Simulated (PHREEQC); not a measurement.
PHREEQC input (ion-association model, wateq4f.dat):

```
SOLUTION 1
  temp 15
  units mol/kgw
  pH 7 charge
  S(6) 0.0099
  Ni 0.0099
  C(4) 0.49
  Na 0.55
  Cl 0.06
END
```

Output (species under 1e-08 mol/kgw left out):

```
Initial solution 1.

-----------------------------Solution composition------------------------------

	Elements           Molality       Moles

	C(4)              4.900e-01   4.900e-01
	Cl                6.000e-02   6.000e-02
	Na                5.500e-01   5.500e-01
	Ni                9.900e-03   9.900e-03
	S(6)              9.900e-03   9.900e-03

----------------------------Description of solution----------------------------

                                       pH  =   7.518      Charge balance
                                       pe  =   4.000
                        Activity of water  =   0.982
                 Ionic strength (mol/kgw)  =   5.106e-01
                       Mass of water (kg)  =   1.000e+00
                 Total alkalinity (eq/kg)  =   4.900e-01
                       Total CO2 (mol/kg)  =   4.900e-01
                       Temperature (°C)  =  15.00
                  Electrical balance (eq)  =  -1.512e-12
 Percent error, 100*(Cat-|An|)/(Cat+|An|)  =  -0.00
                               Iterations  =  10
                                  Total H  = 1.114624e+02
                                  Total O  = 5.699578e+01

----------------------------Distribution of species----------------------------

                                               Log       Log       Log    mole V
   Species          Molality    Activity  Molality  Activity     Gamma  cm³/mol

   OH-             2.299e-07   1.460e-07    -6.639    -6.836    -0.197     (0)
   H+              3.958e-08   3.033e-08    -7.403    -7.518    -0.116      0.00
   H2O             5.551e+01   9.822e-01     1.744    -0.008     0.000     18.03
C(4)          4.900e-01
   HCO3-           4.007e-01   2.782e-01    -0.397    -0.556    -0.159     (0)
   NaHCO3          4.914e-02   5.527e-02    -1.309    -1.258     0.051     (0)
   CO2             2.003e-02   2.253e-02    -1.698    -1.647     0.051     (0)
   Ni(CO3)2-2      6.811e-03   2.015e-03    -2.167    -2.696    -0.529     (0)
   NiCO3           3.014e-03   3.390e-03    -2.521    -2.470     0.051     (0)
   NaCO3-          1.923e-03   1.335e-03    -2.716    -2.874    -0.159     (0)
   CO3-2           1.473e-03   3.420e-04    -2.832    -3.466    -0.634     (0)
   NiHCO3+         6.963e-05   5.135e-05    -4.157    -4.289    -0.132     (0)
Cl            6.000e-02
   Cl-             6.000e-02   3.878e-02    -1.222    -1.411    -0.190     (0)
   NiCl+           1.766e-07   1.303e-07    -6.753    -6.885    -0.132     (0)
   NiCl2           1.630e-08   1.834e-08    -7.788    -7.737     0.051     (0)
Na            5.500e-01
   Na+             4.957e-01   3.533e-01    -0.305    -0.452    -0.147     (0)
   NaHCO3          4.914e-02   5.527e-02    -1.309    -1.258     0.051     (0)
   NaSO4-          3.286e-03   2.281e-03    -2.483    -2.642    -0.159     (0)
   NaCO3-          1.923e-03   1.335e-03    -2.716    -2.874    -0.159     (0)
Ni            9.900e-03
   Ni(CO3)2-2      6.811e-03   2.015e-03    -2.167    -2.696    -0.529     (0)
   NiCO3           3.014e-03   3.390e-03    -2.521    -2.470     0.051     (0)
   NiHCO3+         6.963e-05   5.135e-05    -4.157    -4.289    -0.132     (0)
   Ni+2            4.520e-06   1.337e-06    -5.345    -5.874    -0.529     (0)
   NiSO4           2.918e-07   3.282e-07    -6.535    -6.484     0.051     (0)
   NiCl+           1.766e-07   1.303e-07    -6.753    -6.885    -0.132     (0)
   NiCl2           1.630e-08   1.834e-08    -7.788    -7.737     0.051     (0)
S(6)          9.900e-03
   SO4-2           6.613e-03   1.376e-03    -2.180    -2.861    -0.682     (0)
   NaSO4-          3.286e-03   2.281e-03    -2.483    -2.642    -0.159     (0)
   NiSO4           2.918e-07   3.282e-07    -6.535    -6.484     0.051     (0)

------------------------------Saturation indices-------------------------------

  Phase               SI** log IAP   log K(288 K,   1 atm)

  Bunsenite        -3.90      9.15   13.06  NiO
  CO2(g)           -0.31     -1.65   -1.34  CO2
  H2(g)           -23.04    -26.14   -3.11  H2
  H2O(g)           -1.79     -0.01    1.78  H2O
  Halite           -3.42     -1.86    1.56  NaCl
  Mirabilite       -2.25     -3.84   -1.60  Na2SO4:10H2O
  Morenosite       -6.36     -8.79   -2.43  NiSO4:7H2O
  Nahcolite        -0.36     -1.01   -0.64  NaHCO3
  Natron           -2.74     -4.45   -1.71  Na2CO3:10H2O
  Ni(OH)2          -0.88      9.15   10.03  Ni(OH)2
  Ni4(OH)6SO4     -13.29     18.71   32.00  Ni4(OH)6SO4
  O2(g)           -40.64    -43.45   -2.81  O2
  Retgersite       -6.71     -8.78   -2.07  NiSO4:6H2O
  Thenardite       -3.60     -3.77   -0.16  Na2SO4
  Thermonatrite    -4.57     -4.38    0.20  Na2CO3:H2O
  Trona            -5.06     -5.39   -0.34  NaHCO3:Na2CO3:2H2O

**For a gas, SI = log10(fugacity). Fugacity = pressure * phi / 1 atm.
  For ideal gases, phi = 1.
```

This is a speciation only: nothing precipitates in the calculation. Species that the database lacks are ignored. In wateq4f.dat the enthalpy of Ni(OH)2 has the wrong sign, so its saturation index can't be trusted away from 25 °C. The database's nickel carbonate constants are estimates that later reviews lower a good deal. Rows of some solids may be left out of the saturation table. The pe isn't typed and stays at its default of 4, so the indices of metals, sulfur and redox gases mean little. Solids whose constants lack an enthalpy keep their 25 °C log K in the table.
